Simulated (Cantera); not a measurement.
Predominance diagram of Cr at 1125 K against the partial pressures of O2 and N2 (log10, bar). Standard-state values (1 bar) from the NASA 1993 polynomials, evaluated with Cantera. Candidates: Cr(s), CrN(s), Cr2N(s), Cr2O3(s). Only these pure phases compete in this equilibrium. 

```
log p(N2) \ log p(O2)
        columns: -38, -35.8, -33.7, -31.5, -29.3, -27.2, -25, -22.8, -20.7, -18.5, -16.3, -14.2, -12, -9.8, -7.7, -5.5, -3.3, -1.2, 1
      0  A A A A A A A B B B B B B B B B B B B
   -1.1  A A A A A A A B B B B B B B B B B B B
   -2.2  C C C C C C B B B B B B B B B B B B B
   -3.3  C C C C C C B B B B B B B B B B B B B
   -4.4  D D D D D D B B B B B B B B B B B B B
   -5.5  D D D D D D B B B B B B B B B B B B B
   -6.6  D D D D D D B B B B B B B B B B B B B
   -7.7  D D D D D D B B B B B B B B B B B B B
   -8.8  D D D D D D B B B B B B B B B B B B B
   -9.9  D D D D D D B B B B B B B B B B B B B
    -11  D D D D D D B B B B B B B B B B B B B
```

A: CrN(s); B: Cr2O3(s); C: Cr2N(s); D: Cr(s).
